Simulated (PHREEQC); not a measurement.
PHREEQC input (ion-association model, phreeqc.dat):

```
SOLUTION 1
  temp 40
  pressure 300
  units mol/kgw
  pH 7 charge
  F 0.006536
  N(-3) 0.0031
  Si 5.6e-05
  B 0.0022
  Cl 0.0032
  C(4) 1 CO2(g) 0
END
```

Output:

```
Initial solution 1.

-----------------------------Solution composition------------------------------

	Elements           Molality       Moles

	B                 2.200e-03   2.200e-03
	C(4)              1.572e-02   1.572e-02  Equilibrium with CO2(g)
	Cl                3.200e-03   3.200e-03
	F                 6.536e-03   6.536e-03
	N(-3)             3.100e-03   3.100e-03
	Si                5.600e-05   5.600e-05

----------------------------Description of solution----------------------------

                                       pH  =   2.751      Charge balance
                                       pe  =   4.000
    Specific Conductance (µS/cm,  40°C)  = 1529
                        Density (g/cm³)  =   1.00534
                               Volume (L)  =   0.99577
                        Activity of water  =   0.999
                 Ionic strength (mol/kgw)  =   5.030e-03
                       Mass of water (kg)  =   1.000e+00
                 Total alkalinity (eq/kg)  =  -6.636e-03
                       Total CO2 (mol/kg)  =   1.572e-02
                       Temperature (°C)  =  40.00
                           Pressure (atm)  = 300.00
                  Electrical balance (eq)  =  -7.687e-14
 Percent error, 100*(Cat-|An|)/(Cat+|An|)  =  -0.00
                               Iterations  =  15
                                  Total H  = 1.110339e+02
                                  Total O  = 5.554229e+01

----------------------------Distribution of species----------------------------

                                               Log       Log       Log    mole V
   Species          Molality    Activity  Molality  Activity     Gamma  cm³/mol

   H+              1.903e-03   1.775e-03    -2.721    -2.751    -0.030      0.00
   OH-             2.290e-11   2.118e-11   -10.640   -10.674    -0.034     -3.62
   H2O             5.551e+01   9.995e-01     1.744    -0.000     0.000     17.93
B             2.200e-03
   H3BO3           1.382e-03   1.383e-03    -2.860    -2.859     0.001     39.27
   BF4-            5.806e-04   5.376e-04    -3.236    -3.270    -0.033     (0)
   BF3OH-          1.198e-04   1.109e-04    -3.922    -3.955    -0.033     (0)
   BF2(OH)2-       1.170e-04   1.083e-04    -3.932    -3.965    -0.033     (0)
   BF(OH)3-        9.174e-07   8.495e-07    -6.037    -6.071    -0.033     (0)
   H2BO3-          9.926e-10   9.191e-10    -9.003    -9.037    -0.033     (0)
C(4)          1.572e-02
   CO2             1.570e-02   1.572e-02    -1.804    -1.804     0.001     34.91
   (CO2)2          7.137e-06   7.145e-06    -5.147    -5.146     0.001     69.83
   HCO3-           6.586e-06   6.111e-06    -5.181    -5.214    -0.032     25.83
   CO3-2           3.862e-13   2.863e-13   -12.413   -12.543    -0.130     -2.19
Cl            3.200e-03
   Cl-             3.200e-03   2.961e-03    -2.495    -2.529    -0.034     18.44
F             6.536e-03
   HF              2.524e-03   2.527e-03    -2.598    -2.597     0.001     13.49
   F-              9.154e-04   8.468e-04    -3.038    -3.072    -0.034     -0.59
   BF4-            5.806e-04   5.376e-04    -3.236    -3.270    -0.033     (0)
   BF3OH-          1.198e-04   1.109e-04    -3.922    -3.955    -0.033     (0)
   BF2(OH)2-       1.170e-04   1.083e-04    -3.932    -3.965    -0.033     (0)
   SiF6-2          2.706e-05   2.001e-05    -4.568    -4.699    -0.131     42.28
   HF2-            8.670e-06   8.028e-06    -5.062    -5.095    -0.033     22.57
   BF(OH)3-        9.174e-07   8.495e-07    -6.037    -6.071    -0.033     (0)
H(0)          2.776e-17
   H2              1.388e-17   1.390e-17   -16.858   -16.857     0.001     28.46
N(-3)         3.100e-03
   NH4+            3.100e-03   2.863e-03    -2.509    -2.543    -0.035     18.68
   NH3             2.329e-09   2.331e-09    -8.633    -8.632     0.001     25.20
O(0)          0.000e+00
   O2              0.000e+00   0.000e+00   -54.320   -54.320     0.001     30.85
Si            5.600e-05
   H4SiO4          2.894e-05   2.898e-05    -4.538    -4.538     0.001     51.31
   SiF6-2          2.706e-05   2.001e-05    -4.568    -4.699    -0.131     42.28
   H3SiO4-         5.425e-12   5.023e-12   -11.266   -11.299    -0.033     28.86
   H2SiO4-2        8.877e-22   6.581e-22   -21.052   -21.182    -0.130     (0)

------------------------------Saturation indices-------------------------------

  Phase               SI** log IAP   log K(313 K, 300 atm)

  Chalcedony       -1.19     -4.54   -3.35  SiO2
  CO2(g)           -0.00     -1.80   -1.80  CO2	 Pressure   1.0 atm, phi 0.995
  H2(g)           -13.59    -16.86   -3.27  H2
  H2O(g)           -1.05     -0.00    1.05  H2O
  NH3(g)          -10.01     -8.63    1.37  NH3
  O2(g)           -51.18    -54.32   -3.14  O2
  Quartz           -0.80     -4.54   -3.73  SiO2
  SiO2(a)          -1.87     -4.54   -2.67  SiO2

**For a gas, SI = log10(fugacity). Fugacity = pressure * phi / 1 atm.
  For ideal gases, phi = 1.
```

Precipitation was switched off in this run. Species that the database lacks are ignored. Under pressure, the constants of complexes without a molar volume in the database are unreliable. Constants without temperature data keep their 25 °C values here. SiF6-2 is the database's only silicon fluoride. Real BF4- forms and hydrolyses slowly; the run takes it at equilibrium. Rows of some solids may be left out of the saturation table. The pe isn't typed and stays at its default of 4, so the indices of metals, sulfur and redox gases mean little. The printed conductance leaves out ions that have no diffusion coefficient in the database. Solids whose constants lack an enthalpy keep their 25 °C log K in the table. Solids without a molar volume get a wrong pressure term in the table.
